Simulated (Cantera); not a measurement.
A Cantera script and what it prints.

```python
import numpy as np
import cantera as ct

gas_names = """
    C CCL CCL2 CCL3 CCL4 CH CHCL CHCL3 CH2 CH2CL2 CH3 CH3CL CH4 C2 C2CL2 C2CL4 C2CL6 C2H C2HCL
    C2H2,acetylene C2H2,vinylidene C2H3,vinyl C2H4 C2H5 C2H6 C3 C3H3,propargyl C3H4,allene C3H4,propyne
    C3H4,cyclo- C3H5,allyl C3H6,propylene C3H6,cyclo- C3H7,n-propyl C3H7,i-propyl C3H8 C4 C4H2
    C4H4,1,3-cyclo- C4H6,butadiene C4H6,2-butyne C4H6,cyclo- C4H8,1-butene C4H8,cis2-buten
    C4H8,tr2-butene C4H8,isobutene C4H8,cyclo- C4H9,n-butyl C4H9,i-butyl C4H9,s-butyl C4H9,t-butyl
    C4H10,isobutane C4H10,n-butane C5 C5H6,1,3cyclo- C5H8,cyclo- C5H10,1-pentene C5H10,cyclo-
    C5H11,pentyl C5H11,t-pentyl C5H12,n-pentane C5H12,i-pentane CH3C(CH3)2CH3 C6H2 C6H5,phenyl C6H6
    C6H10,cyclo- C6H12,1-hexene C6H12,cyclo- C6H13,n-hexyl C7H7,benzyl C7H8 C7H14,1-heptene
    C7H15,n-heptyl C7H16,n-heptane C8H8,styrene C8H10,ethylbenz C8H16,1-octene C8H17,n-octyl
    C8H18,isooctane C8H18,n-octane C9H19,n-nonyl C10H8,naphthale C10H21,n-decyl C12H9,o-bipheny
    C12H10,bipheny CL CL2 H HCL H2 Si SiC SiC2 SiC4H12 SiCL SiCL2 SiCL3 SiCL4 SiH SiHCL3 SiH2 SiH2CL2
    SiH3 SiH3CL SiH4 Si2 Si2C Si3
""".split()
cond_names = """
    C(gr) C6H6(L) C7H8(L) C8H18(L),n-octa Si(cr) Si(L) SiC(b)
""".split()


def load(file, names, dense=False):
    # The tables refer to 1 bar. Condensed volumes are neglected.
    table = {s.name: s for s in ct.Species.list_from_file(file)}
    out = []
    for n in names:
        d = dict(table[n].input_data)
        d["thermo"] = dict(d["thermo"], **{"reference-pressure": 1e5})
        if dense:
            d["equation-of-state"] = {"model": "constant-volume", "density": "1e6 g/cm^3"}
        out.append(ct.Species.from_dict(d))
    return out


gas = ct.Solution(thermo="ideal-gas", species=load("nasa_gas.yaml", gas_names))
cond = {s.name: ct.Solution(thermo="fixed-stoichiometry", species=[s], name=s.name)
        for s in load("nasa_condensed.yaml", cond_names, dense=True)}
atoms = {
    '(CH3)2SiCl2': {'C': 2, 'H': 6, 'Si': 1, 'CL': 2},
    'C3H8': {'C': 3, 'H': 8},
    'H2': {'H': 2},
}
top_T = {'C(gr)': 4500, 'SiC(b)': 3050}  # K; cautious upper limits of use, not melting points


def equilibrate(T, P, feed):
    n = {}
    for name, mol in feed.items():
        for a, k in atoms[name].items():
            n[a] = n.get(a, 0.0) + k * mol
    gas.TPX = T, P, n
    mass = sum(n.values()) * gas.mean_molecular_weight
    gas.equilibrate("TP")
    valid = [c for c in cond.values() if c.min_temp <= T <= top_T.get(c.name, c.max_temp)]
    mix = ct.Mixture([(gas, mass / gas.mean_molecular_weight)] + [(c, 0.0) for c in valid])
    mix.T, mix.P = T, P
    mix.equilibrate("TP", solver="vcs", rtol=1e-11, max_steps=5000)
    return mix


results = []
feed = {'(CH3)2SiCl2': 1, 'C3H8': 0.0079, 'H2': 13}  # mol
T = 1800  # K
P = 250  # Pa
mix = equilibrate(T, P, feed)
results.append((T, P, feed, dict(zip(mix.species_names, mix.species_moles))))
x = sorted(zip(gas.X, gas.species_names), reverse=True)
print(f"T = {T:g} K  P = {P:g} Pa  gas = {mix.phase_moles(0):.4g} mol")
print("   x: " + "  ".join(f"{s} {v:.3e}" for v, s in x if v > 1e-05))
print("   condensed (mol): " + ("  ".join(f"{mix.phase(i).name} {mix.phase_moles(i):.4g}"
      for i in range(1, mix.n_phases) if mix.phase_moles(i) > 1e-12) or "none"))
```

Output:

```
T = 1800 K  P = 250 Pa  gas = 17.1 mol
   x: H2 8.772e-01  HCL 1.141e-01  H 6.707e-03  SiCL2 1.105e-03  CL 6.677e-04  C2H2,acetylene 1.538e-04  Si 3.060e-05  SiCL 1.613e-05
   condensed (mol): C(gr) 1.038  SiC(b) 0.9802
```

These are equilibrium values from Cantera (NASA tables, ideal gas, pure condensed phases), not measurements of a reactor. The feed counts by its element totals alone. The tables' values for SiCl are old estimates; treat these amounts as uncertain.
